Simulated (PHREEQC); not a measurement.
PHREEQC input (ion-association model, wateq4f.dat):

```
SOLUTION 1
  temp 25
  units mol/kgw
  pH 7 charge
  Cl 0.0102
  Ni 0.0051
  S(6) 0.00015
  Na 0.0003
END
```

Output (species under 1e-12 mol/kgw left out):

```
Initial solution 1.

-----------------------------Solution composition------------------------------

	Elements           Molality       Moles

	Cl                1.020e-02   1.020e-02
	Na                3.000e-04   3.000e-04
	Ni                5.100e-03   5.100e-03
	S(6)              1.500e-04   1.500e-04

----------------------------Description of solution----------------------------

                                       pH  =   6.181      Charge balance
                                       pe  =   4.000
                        Activity of water  =   1.000
                 Ionic strength (mol/kgw)  =   1.543e-02
                       Mass of water (kg)  =   1.000e+00
                 Total alkalinity (eq/kg)  =   4.259e-14
                       Temperature (°C)  =  25.00
                  Electrical balance (eq)  =   5.440e-12
 Percent error, 100*(Cat-|An|)/(Cat+|An|)  =   0.00
                               Iterations  =   4
                                  Total H  = 1.110124e+02
                                  Total O  = 5.550682e+01

----------------------------Distribution of species----------------------------

                                               Log       Log       Log    mole V
   Species          Molality    Activity  Molality  Activity     Gamma  cm³/mol

   H+              7.326e-07   6.585e-07    -6.135    -6.181    -0.046      0.00
   OH-             1.727e-08   1.520e-08    -7.763    -7.818    -0.055     (0)
   H2O             5.551e+01   9.997e-01     1.744    -0.000     0.000     18.07
Cl            1.020e-02
   Cl-             1.012e-02   8.911e-03    -1.995    -2.050    -0.055     (0)
   NiCl+           7.678e-05   6.780e-05    -4.115    -4.169    -0.054     (0)
   NiCl2           2.186e-06   2.194e-06    -5.660    -5.659     0.002     (0)
Na            3.000e-04
   Na+             2.999e-04   2.653e-04    -3.523    -3.576    -0.053     (0)
   NaSO4-          1.014e-07   8.999e-08    -6.994    -7.046    -0.052     (0)
Ni            5.100e-03
   Ni+2            4.980e-03   3.029e-03    -2.303    -2.519    -0.216     (0)
   NiCl+           7.678e-05   6.780e-05    -4.115    -4.169    -0.054     (0)
   NiSO4           3.984e-05   3.998e-05    -4.400    -4.398     0.002     (0)
   NiCl2           2.186e-06   2.194e-06    -5.660    -5.659     0.002     (0)
   NiOH+           7.189e-07   6.348e-07    -6.143    -6.197    -0.054     (0)
   Ni(OH)2         6.957e-10   6.982e-10    -9.158    -9.156     0.002     (0)
   Ni(SO4)2-2      2.390e-10   1.453e-10    -9.622    -9.838    -0.216     (0)
S(6)          1.500e-04
   SO4-2           1.101e-04   6.769e-05    -3.958    -4.169    -0.211     (0)
   NiSO4           3.984e-05   3.998e-05    -4.400    -4.398     0.002     (0)
   NaSO4-          1.014e-07   8.999e-08    -6.994    -7.046    -0.052     (0)
   HSO4-           4.902e-09   4.333e-09    -8.310    -8.363    -0.054     (0)
   Ni(SO4)2-2      2.390e-10   1.453e-10    -9.622    -9.838    -0.216     (0)

------------------------------Saturation indices-------------------------------

  Phase               SI** log IAP   log K(298 K,   1 atm)

  Bunsenite        -2.61      9.84   12.45  NiO
  H2(g)           -20.36    -23.51   -3.15  H2
  H2O(g)           -1.51     -0.00    1.51  H2O
  Halite           -7.21     -5.63    1.58  NaCl
  Mirabilite      -10.21    -11.32   -1.11  Na2SO4:10H2O
  Morenosite       -4.33     -6.69   -2.36  NiSO4:7H2O
  Ni(OH)2          -0.96      9.84   10.80  Ni(OH)2
  Ni4(OH)6SO4      -9.16     22.84   32.00  Ni4(OH)6SO4
  O2(g)           -42.46    -45.35   -2.89  O2
  Retgersite       -4.65     -6.69   -2.04  NiSO4:6H2O
  Thenardite      -11.14    -11.32   -0.18  Na2SO4

**For a gas, SI = log10(fugacity). Fugacity = pressure * phi / 1 atm.
  For ideal gases, phi = 1.
```

No solid was allowed to form. Complexes and solids missing from the database can't appear. Rows of some solids may be left out of the saturation table. The pe isn't typed and stays at its default of 4, so the indices of metals, sulfur and redox gases mean little.
